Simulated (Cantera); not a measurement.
Standard-state values (1 bar) from the NASA 1993 polynomials, evaluated with Cantera. Values are per mole of reaction as written; species without (g) are pure solids or liquids, kept so even where they would boil at 1 bar.

2 Hg + H2O2(g) ⇌ 2 HgO + H2(g)

```tsv
T (K)	ΔH° (kJ)	ΔS° (J/K)	ΔG° (kJ)	log10 K
350	?	?	?	?
400	-43.0	-108.9	0.5	-0.07
450	-41.8	-105.9	5.9	-0.69
500	-40.4	-103.1	11.1	-1.16
550	-39.0	-100.3	16.2	-1.54
600	-37.5	-97.8	21.2	-1.84
650	-36.0	-95.4	26.0	-2.09
700	?	?	?	?
```

Problem. Fill in the missing entries.

Solution. 
- 350, ΔH° (kJ): -44.2
- 350, ΔS° (J/K): -112.1
- 350, ΔG° (kJ): -5.0
- 350, log10 K: 0.74
- 700, ΔH° (kJ): -34.4
- 700, ΔS° (J/K): -93.1
- 700, ΔG° (kJ): 30.7
- 700, log10 K: -2.29
